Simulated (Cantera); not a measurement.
Reactions in the system N-O-Zr

Standard-state values (1 bar) from the NASA 1993 polynomials, evaluated with Cantera. Values are per mole of reaction as written; species without (g) are pure solids or liquids, kept so even where they would boil at 1 bar. ZrN: taken at fixed stoichiometry.

2 Zr + NO2(g) ⇌ ZrN + ZrO2(g)

| T (K) | ΔH° (kJ) | ΔS° (J/K) | ΔG° (kJ) | log10 K |
|---|---|---|---|---|
| 1448 | -695.4 | -13.6 | -675.8 | 24.38 |
| 1498 | -695.5 | -13.6 | -675.1 | 23.54 |
| 1548 | -695.6 | -13.7 | -674.4 | 22.76 |
| 1598 | -695.8 | -13.8 | -673.7 | 22.02 |
| 1648 | -695.9 | -13.9 | -673.0 | 21.33 |
